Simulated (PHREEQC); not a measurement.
Predominance of As at 40 °C: total As 0.0005 mol/kgw, in an inert sodium salt; pH is set by adding NaOH or an inert acid, and the ionic strength runs from 0.0025 to 0.45 mol/kgw over the map. No CO2 enters from the air. The second axis is pe, inside the stability field of water, with full redox equilibrium. The run lets Arsenolite, As_native precipitate or redissolve, and no other solid.  Each point names the form that holds most of the As.

The numbers come from PHREEQC with the ion-association model, wateq4f.dat.

Q: At pe = 10, how does the predominant form change with pH (grid from 1 to 9, step 1)?

A: H3AsO4 (aq) at pH 1 to 2; H2AsO4- at pH 3 to 7; HAsO4-2 at pH 8 to 9.

Q: At pe = -2, how does the predominant form change with pH (grid from 3 to 13, step 1)?

A: As_native (solid) at pH 3 to 4; H3AsO3 (aq) at pH 5 to 7; HAsO4-2 at pH 8 to 11; AsO4-3 at pH 12 to 13.

Phases and species missing from the database can't appear, and slow reactions may keep a real system off this map. At this temperature some constants are extrapolated from 25 °C, and those without enthalpy data are left unchanged.
